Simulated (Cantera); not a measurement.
Input: 1 mol HF, 0.14 mol SO2, 0.18 mol N2, at 1077 °C and 135000 Torr.

Cantera equilibrium calculation (NASA polynomials, part measured and part estimated; ideal gas, pure solids and liquids). Candidate condensed phases: H2O, H2SO4, S; 62 gas species. The ideal-gas law is rough above about 30 bar. The tables' values for SOF2 are old estimates; treat these amounts as uncertain. The numbers say what is thermodynamically allowed, not how fast it happens.

Base state: HF 0.755, N2 0.137, SO2 0.106, H2F2 0.00167, H2O 0.000148, SOF2 9.78e-5, SO2F2 4.11e-5 (mole fractions); condensed: gas only.

Q: What changes in the equilibrium state with this change: HF replaced by NH3?

A: 
| species | before | after |
|---|---|---|
| H2 | 1.02e-7 | 0.492 |
| N2 | 0.137 | 0.311 |
| H2O | 0.000148 | 0.129 |
| HF | 0.755 | 0 |
| SO2 | 0.106 | 3.83e-9 |
| H2S | 1.22e-8 | 0.0644 |
| NH3 | <1e-9 | 0.00354 |
| H2F2 | 0.00167 | 0 |
| SOF2 | 9.78e-5 | 0 |

Q: What changes in the equilibrium state with this change: temperature from 1077 °C to 2577 °C?

A: 
```tsv
species	before	after
HF	0.755	0.750
N2	0.137	0.135
SO2	0.106	0.0991
SO	8.57e-6	0.00594
O2	<1e-9	0.00169
F	3.47e-9	0.00297
OH	1.33e-9	0.000380
O	<1e-9	0.000202
NO	1.08e-8	0.00146
```
